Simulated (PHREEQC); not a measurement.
Part of a PHREEQC output (ion-association model, phreeqc.dat) (species under 1e-09 mol/kgw left out):

```
Initial solution 1.

-----------------------------Solution composition------------------------------

	Elements           Molality       Moles

	F                 5.400e-06   5.400e-06
	Li                5.400e-06   5.400e-06
	N(-3)             5.000e-03   5.000e-03
	S(6)              2.500e-03   2.500e-03

----------------------------Description of solution----------------------------

                                       pH  =   5.849      Charge balance
                                       pe  =   4.000
    Specific Conductance (µS/cm,  25°C)  = 683
                        Density (g/cm³)  =   0.99725
                               Volume (L)  =   1.00309
                        Activity of water  =   1.000
                 Ionic strength (mol/kgw)  =   7.294e-03
                       Mass of water (kg)  =   1.000e+00
                 Total alkalinity (eq/kg)  =   1.503e-14
                       Temperature (°C)  =  25.00
                  Electrical balance (eq)  =   8.160e-13
 Percent error, 100*(Cat-|An|)/(Cat+|An|)  =   0.00
                               Iterations  =   5
                                  Total H  = 1.110324e+02
                                  Total O  = 5.551622e+01

----------------------------Distribution of species----------------------------

                                               Log       Log       Log    mole V
   Species          Molality    Activity  Molality  Activity     Gamma  cm³/mol

   H+              1.534e-06   1.416e-06    -5.814    -5.849    -0.035      0.00
   OH-             7.831e-09   7.148e-09    -8.106    -8.146    -0.040     -4.05
   H2O             5.551e+01   9.999e-01     1.744    -0.000     0.000     18.07
F             5.400e-06
   F-              5.390e-06   4.919e-06    -5.268    -5.308    -0.040     -1.26
   HF              1.043e-08   1.045e-08    -7.982    -7.981     0.001     12.50
Li            5.400e-06
   Li+             5.361e-06   4.920e-06    -5.271    -5.308    -0.037     -1.36
   LiSO4-          3.946e-08   3.614e-08    -7.404    -7.442    -0.038     (0)
N(-3)         5.000e-03
   NH4+            4.893e-03   4.455e-03    -2.310    -2.351    -0.041     18.01
   NH4SO4-         1.057e-04   9.658e-05    -3.976    -4.015    -0.039     37.68
   NH3             1.790e-06   1.793e-06    -5.747    -5.746     0.001     24.42
S(6)          2.500e-03
   SO4-2           2.394e-03   1.683e-03    -2.621    -2.774    -0.153     14.72
   NH4SO4-         1.057e-04   9.658e-05    -3.976    -4.015    -0.039     37.68
   HSO4-           2.534e-07   2.317e-07    -6.596    -6.635    -0.039     40.33
   LiSO4-          3.946e-08   3.614e-08    -7.404    -7.442    -0.038     (0)

------------------------------Saturation indices-------------------------------

  Phase               SI** log IAP   log K(298 K,   1 atm)

  H2(g)           -19.75    -22.85   -3.10  H2
  H2O(g)           -1.50     -0.00    1.50  H2O
  NH3(g)           -7.54     -5.75    1.80  NH3
  O2(g)           -43.79    -46.68   -2.89  O2

**For a gas, SI = log10(fugacity). Fugacity = pressure * phi / 1 atm.
  For ideal gases, phi = 1.
```

Problem. What share of the N does its main species hold, and what mean charge does dissolved N carry?

Solution. NH4+ holds 98 % of the N; over all its species the charge per N is 0.96.

Precipitation was switched off in this run. Complexes and solids missing from the database can't appear. Rows of some solids may be left out of the saturation table. The pe isn't typed and stays at its default of 4, so the indices of metals, sulfur and redox gases mean little.
